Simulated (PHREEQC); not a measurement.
# Acid mine or pickling water (model solution)

A made-up water analysis in mmol/kgw, 25 °C, pH 3.32, pe 10.2:

```csv
constituent,mmol/kgw
Na,6.36
K,0.257
Ca,17
Mg,0.0396
Cl,5.03
S(6),9.4
Sr,0.036
Li,0.954
```

Cl is adjusted to close the charge balance.
Valence states are taken as typed.

Model: ion-association model, phreeqc.dat, run in PHREEQC.

Task: Give the saturation index SI = log(IAP/K) of Halite (NaCl), Gypsum (CaSO4:2H2O), Celestite (SrSO4), before anything precipitates. Which could form?

Result: Halite -5.58; Gypsum -0.18; Celestite -0.78. All of them are undersaturated. (pH 3.32.)

A positive SI says that a solid can form, not how fast.
